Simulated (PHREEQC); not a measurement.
# Ultrapure water in contact with air or piping

Model water analysis in mg/kgw, 25 °C, pH 5.86, pe 10.4:

```
constituent               mg/kgw
-----------------------  -------
Na                         0.264
K                         0.0508
Ca                         0.136
Mg                       0.00927
Cl                         0.277
S(6) as SO4               0.0802
Alkalinity as HCO3          0.67
Ni                         0.033
O(0) (dissolved oxygen)   0.0108
Ba                        0.0466
Br                       0.00397
Si as SiO2               0.00205
Pb                        0.0107
```

Na is adjusted to close the charge balance.
Valence states are taken as typed.

Equilibrium calculation in PHREEQC: ion-association model, wateq4f.dat.

Each row changes one thing in this solution. No solid was allowed to form.

```json
[
 {"case": "as made", "CO2 (mol/kgw)": "3.81e-5", "HCO3- (mol/kgw)": "1.24e-5", "Pb+2 (mol/kgw)": "5.01e-8", "NiCO3 (mol/kgw)": "1.69e-9", "NiHCO3+ (mol/kgw)": "9.31e-10", "PbOH+ (mol/kgw)": "6.95e-10", "SI of Barite (BaSO4)": "-2.60", "SI of Quartz (SiO2)": "-3.49"},
 {"case": "Ca from 0.136 to 0.272 mg/kgw", "CO2 (mol/kgw)": "3.81e-5", "HCO3- (mol/kgw)": "1.24e-5", "Pb+2 (mol/kgw)": "5.01e-8", "NiCO3 (mol/kgw)": "1.69e-9", "NiHCO3+ (mol/kgw)": "9.29e-10", "PbOH+ (mol/kgw)": "6.94e-10", "SI of Barite (BaSO4)": "-2.60", "SI of Quartz (SiO2)": "-3.49"},
 {"case": "pH from 5.86 to 5.56 at the same alkalinity", "CO2 (mol/kgw)": "8.46e-5", "HCO3- (mol/kgw)": "1.37e-5", "Pb+2 (mol/kgw)": "5.05e-8", "NiCO3 (mol/kgw)": "…", "NiHCO3+ (mol/kgw)": "1.04e-9", "PbOH+ (mol/kgw)": "3.51e-10", "SI of Barite (BaSO4)": "-2.60", "SI of Quartz (SiO2)": "-3.49"},
 {"case": "all concentrations times 4 at the same typed pH", "CO2 (mol/kgw)": "0.000139", "HCO3- (mol/kgw)": "4.52e-5", "Pb+2 (mol/kgw)": "1.92e-7", "NiCO3 (mol/kgw)": "…", "NiHCO3+ (mol/kgw)": "1.32e-8", "PbOH+ (mol/kgw)": "…", "SI of Barite (BaSO4)": "-1.42", "SI of Quartz (SiO2)": "-2.88"},
 {"case": "temperature from 25 to 35 °C at the same typed pH", "CO2 (mol/kgw)": "…", "HCO3- (mol/kgw)": "1.24e-5", "Pb+2 (mol/kgw)": "5.00e-8", "NiCO3 (mol/kgw)": "…", "NiHCO3+ (mol/kgw)": "9.29e-10", "PbOH+ (mol/kgw)": "6.93e-10", "SI of Barite (BaSO4)": "-2.74", "SI of Quartz (SiO2)": "-3.63"}
]
```

### Question
Fill in the missing entries.

### Answer

- pH from 5.86 to 5.56 at the same alkalinity, NiCO3 (mol/kgw): 9.41e-10
- all concentrations times 4 at the same typed pH, NiCO3 (mol/kgw): 2.37e-8
- all concentrations times 4 at the same typed pH, PbOH+ (mol/kgw): 2.62e-9
- temperature from 25 to 35 °C at the same typed pH, CO2 (mol/kgw): 3.46e-5
- temperature from 25 to 35 °C at the same typed pH, NiCO3 (mol/kgw): 2.01e-9
